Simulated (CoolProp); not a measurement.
A single-stage vapour-compression cycle with the fluid: evaporating at 280.15 K (dew point), condensing at 344.15 K (bubble point), superheat 5 K, subcooling 5 K, compressor efficiency 0.75, no pressure losses. The same conditions are run with several fluids, on thermodynamics alone (safety and materials aside).

Values from CoolProp's reference Helmholtz-energy equation of state of each fluid (isopentane: Lemmon 2006; isohexane: Lemmon 2006; R115: Lemmon 2016; R141b: Lemmon 2006; n-perfluorobutane: Gao 2022; chloromethane (R40): Thol 2014).

| fluid | cooling COP | pressure ratio | discharge temperature (K) | refrigerating effect (kJ/kg) | volumetric capacity (kJ/m³) |
|---|---|---|---|---|---|
| isopentane | … | 7.89 | 344.8 | 229 | 330 |
| isohexane | 2.53 | 11.1 | 344.1 | 231 | … |
| R115 | 1.56 | 4.75 | 349.5 | 39.5 | 1620 |
| R141b | … | 8.72 | 369.2 | 169 | … |
| n-perfluorobutane | 1.46 | … | 344.2 | 29.7 | 455 |
| chloromethane (R40) | 2.59 | 5.52 | 427.3 | 301 | 2280 |

**Question.** Fill in the missing entries.

**Answer.** 
- isopentane, cooling COP: 2.50
- isohexane, volumetric capacity (kJ/m³): 108
- R141b, cooling COP: 2.71
- R141b, volumetric capacity (kJ/m³): 325
- n-perfluorobutane, pressure ratio: 6.54

The compression ends wet for: isohexane; n-perfluorobutane.
